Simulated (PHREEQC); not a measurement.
**Silver or lead bath: speciation**

A solution holds 0.00049 mol Ag2SO4 and 1.7 mol NaCl per kg of water, at 20 °C. Closed to the air; pH follows from the charge balance.

Computed with PHREEQC (ion-association model, wateq4f.dat).

Q: Give the saturation index SI = log(IAP/K) of Halite (NaCl), Mirabilite (Na2SO4:10H2O), Cerargyrite (AgCl), before anything precipitates. Which could form?

A: Halite -1.47; Mirabilite -3.25; Cerargyrite +0.93. Supersaturated: Cerargyrite. (pH 7.03.)

Caution: at this ionic strength the ion-association model is outside its range; a Pitzer model would be the better tool where its parameters exist.
